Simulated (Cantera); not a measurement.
Reactions in the system B-F-N-O

Cantera with NASA thermochemical tables; ideal gases at 1 bar, condensed phases pure. Values are per mole of reaction as written; species without (g) are pure solids or liquids, kept so even where they would boil at 1 bar.

2 B3O3F3(g) + 2 NO2(g) + 4 B = 2 NF3(g) + 5 B2O2(g)

```tsv
T (K)	ΔH° (kJ)	ΔS° (J/K)	ΔG° (kJ)	log10 K
675	2121.9	557.5	1745.6	-135.08
875	2117.3	551.5	1634.7	-97.59
1075	2111.1	545.2	1525.0	-74.10
1275	2104.1	539.2	1416.6	-58.04
1475	2096.5	533.7	1309.3	-46.37
```
